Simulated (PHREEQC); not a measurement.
Part of a PHREEQC output (ion-association model, wateq4f.dat) (species under 1e-09 mol/kgw left out):

```
Initial solution 1.

-----------------------------Solution composition------------------------------

	Elements           Molality       Moles

	B                 2.400e-01   2.400e-01
	Cu(2)             1.200e-01   1.200e-01
	F                 9.600e-01   9.600e-01
	Na                1.600e-03   1.600e-03
	S(6)              8.840e-04   8.840e-04

----------------------------Description of solution----------------------------

                                       pH  =   2.498      Charge balance
                                       pe  =   4.000
                        Activity of water  =   0.994
                 Ionic strength (mol/kgw)  =   3.611e-01
                       Mass of water (kg)  =   1.000e+00
                 Total alkalinity (eq/kg)  =  -7.202e-01
                       Temperature (°C)  =  25.00
                  Electrical balance (eq)  =   1.631e-09
 Percent error, 100*(Cat-|An|)/(Cat+|An|)  =   0.00
                               Iterations  =  11
                                  Total H  = 1.110402e+02
                                  Total O  = 5.552357e+01

----------------------------Distribution of species----------------------------

                                               Log       Log       Log    mole V
   Species          Molality    Activity  Molality  Activity     Gamma  cm³/mol

   H+              4.093e-03   3.175e-03    -2.388    -2.498    -0.110      0.00
   H2O             5.551e+01   9.936e-01     1.744    -0.003     0.000     18.07
B             2.400e-01
   BF4-            2.295e-01   1.430e-01    -0.639    -0.845    -0.205     (0)
   BF3OH-          8.352e-03   5.207e-03    -2.078    -2.283    -0.205     (0)
   BF2(OH)2-       1.129e-03   7.041e-04    -2.947    -3.152    -0.205     (0)
   H3BO3           1.067e-03   1.160e-03    -2.972    -2.936     0.036     (0)
   BF(OH)3-        1.563e-06   9.744e-07    -5.806    -6.011    -0.205     (0)
Cu(2)         1.200e-01
   Cu+2            1.178e-01   3.235e-02    -0.929    -1.490    -0.561     (0)
   CuF+            1.700e-03   1.243e-03    -2.769    -2.906    -0.136     (0)
   CuSO4           4.968e-04   5.399e-04    -3.304    -3.268     0.036     (0)
   CuOH+           1.502e-07   1.013e-07    -6.823    -6.995    -0.171     (0)
   Cu2(OH)2+2      1.573e-08   4.486e-09    -7.803    -8.348    -0.545     (0)
F             9.600e-01
   BF4-            2.295e-01   1.430e-01    -0.639    -0.845    -0.205     (0)
   HF              9.247e-03   1.005e-02    -2.034    -1.998     0.036     (0)
   BF3OH-          8.352e-03   5.207e-03    -2.078    -2.283    -0.205     (0)
   F-              3.204e-03   2.111e-03    -2.494    -2.676    -0.181     (0)
   CuF+            1.700e-03   1.243e-03    -2.769    -2.906    -0.136     (0)
   BF2(OH)2-       1.129e-03   7.041e-04    -2.947    -3.152    -0.205     (0)
   H2F2            2.422e-04   2.632e-04    -3.616    -3.580     0.036     (0)
   HF2-            1.235e-04   8.138e-05    -3.908    -4.089    -0.181     (0)
   BF(OH)3-        1.563e-06   9.744e-07    -5.806    -6.011    -0.205     (0)
   NaF             1.281e-06   1.393e-06    -5.892    -5.856     0.036     (0)
Na            1.600e-03
   Na+             1.598e-03   1.147e-03    -2.796    -2.941    -0.144     (0)
   NaF             1.281e-06   1.393e-06    -5.892    -5.856     0.036     (0)
   NaSO4-          6.610e-07   4.697e-07    -6.180    -6.328    -0.148     (0)
S(6)          8.840e-04
   CuSO4           4.968e-04   5.399e-04    -3.304    -3.268     0.036     (0)
   SO4-2           3.498e-04   8.174e-05    -3.456    -4.088    -0.631     (0)
   HSO4-           3.666e-05   2.523e-05    -4.436    -4.598    -0.162     (0)
   NaSO4-          6.610e-07   4.697e-07    -6.180    -6.328    -0.148     (0)

------------------------------Saturation indices-------------------------------

  Phase               SI** log IAP   log K(298 K,   1 atm)

  Antlerite        -6.87      1.42    8.29  Cu3(OH)4SO4
  Brochantite     -10.41      4.93   15.34  Cu4(OH)6SO4
  Chalcanthite     -2.95     -5.59   -2.64  CuSO4:5H2O
  Cu(OH)2          -5.14      3.50    8.64  Cu(OH)2
  CuF2             -6.22     -6.84   -0.62  CuF2
  CuF2:2H2O        -2.30     -6.85   -4.55  CuF2:2H2O
  CuOCuSO4        -13.60     -2.07   11.53  CuO:CuSO4
  CuSO4            -8.59     -5.58    3.01  CuSO4
  H2(g)           -13.00    -16.15   -3.15  H2
  H2O(g)           -1.51     -0.00    1.51  H2O
  Langite         -11.87      4.92   16.79  Cu4(OH)6SO4:H2O
  Mirabilite       -8.88    -10.00   -1.11  Na2SO4:10H2O
  O2(g)           -57.20    -60.09   -2.89  O2
  Tenorite         -4.12      3.50    7.62  CuO
  Thenardite       -9.79     -9.97   -0.18  Na2SO4

**For a gas, SI = log10(fugacity). Fugacity = pressure * phi / 1 atm.
  For ideal gases, phi = 1.
```

Problem. What share of the S does its main species hold, and what mean charge does dissolved S carry?

Solution. CuSO4 holds 56 % of the S; over all its species the charge per S is -0.83.

No solid was allowed to form. Real BF4- forms and hydrolyses slowly; the run takes it at equilibrium. Rows of some solids may be left out of the saturation table. The pe isn't typed and stays at its default of 4, so the indices of metals, sulfur and redox gases mean little.
